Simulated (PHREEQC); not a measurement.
PHREEQC input (ion-association model, phreeqc.dat):

```
SOLUTION 1
  temp 25
  units mol/kgw
  pH 7 charge
  Cl 0.0453
  Al 0.0031
  Mg 0.018
END
```

Output:

```
Initial solution 1.

-----------------------------Solution composition------------------------------

	Elements           Molality       Moles

	Al                3.100e-03   3.100e-03
	Cl                4.530e-02   4.530e-02
	Mg                1.800e-02   1.800e-02

----------------------------Description of solution----------------------------

                                       pH  =   3.946      Charge balance
                                       pe  =   4.000
    Specific Conductance (µS/cm,  25°C)  = 4711
                        Density (g/cm³)  =   0.99885
                               Volume (L)  =   1.00329
                        Activity of water  =   0.999
                 Ionic strength (mol/kgw)  =   7.233e-02
                       Mass of water (kg)  =   1.000e+00
                 Total alkalinity (eq/kg)  =  -6.928e-17
                       Temperature (°C)  =  25.00
                  Electrical balance (eq)  =   5.590e-16
 Percent error, 100*(Cat-|An|)/(Cat+|An|)  =   0.00
                               Iterations  =  11
                                  Total H  = 1.110127e+02
                                  Total O  = 5.550635e+01

----------------------------Distribution of species----------------------------

                                               Log       Log       Log    mole V
   Species          Molality    Activity  Molality  Activity     Gamma  cm³/mol

   H+              1.349e-04   1.131e-04    -3.870    -3.946    -0.076      0.00
   OH-             1.137e-10   8.936e-11    -9.944   -10.049    -0.105     -3.81
   H2O             5.551e+01   9.989e-01     1.744    -0.000     0.000     18.07
Al            3.100e-03
   Al+3            2.970e-03   6.095e-04    -2.527    -3.215    -0.688    -41.23
   AlOH+2          1.257e-04   5.345e-05    -3.901    -4.272    -0.371    -27.19
   Al(OH)2+        4.581e-06   3.699e-06    -5.339    -5.432    -0.093     (0)
   Al(OH)3         4.732e-09   4.811e-09    -8.325    -8.318     0.007     (0)
   Al(OH)4-        1.004e-10   8.006e-11    -9.998   -10.097    -0.098     (0)
Cl            4.530e-02
   Cl-             4.530e-02   3.577e-02    -1.344    -1.447    -0.103     18.30
H(0)          1.783e-19
   H2              8.913e-20   9.062e-20   -19.050   -19.043     0.007     28.61
Mg            1.800e-02
   Mg+2            1.800e-02   7.952e-03    -1.745    -2.100    -0.355    -21.22
   MgOH+           3.115e-10   2.549e-10    -9.506    -9.594    -0.087     (0)
O(0)          0.000e+00
   O2              0.000e+00   0.000e+00   -54.303   -54.295     0.007     30.40

------------------------------Saturation indices-------------------------------

  Phase               SI** log IAP   log K(298 K,   1 atm)

  Al(OH)3(a)       -2.18      8.62   10.80  Al(OH)3
  Gibbsite          0.51      8.62    8.11  Al(OH)3
  H2(g)           -15.94    -19.04   -3.10  H2
  H2O(g)           -1.50     -0.00    1.50  H2O
  O2(g)           -51.40    -54.30   -2.89  O2

**For a gas, SI = log10(fugacity). Fugacity = pressure * phi / 1 atm.
  For ideal gases, phi = 1.
```

This is a speciation only: nothing precipitates in the calculation. Examples of supersaturated solids here: Gibbsite (slow to form). Others may be too. Complexes and solids missing from the database can't appear. Rows of some solids may be left out of the saturation table. The pe isn't typed and stays at its default of 4, so the indices of metals, sulfur and redox gases mean little.
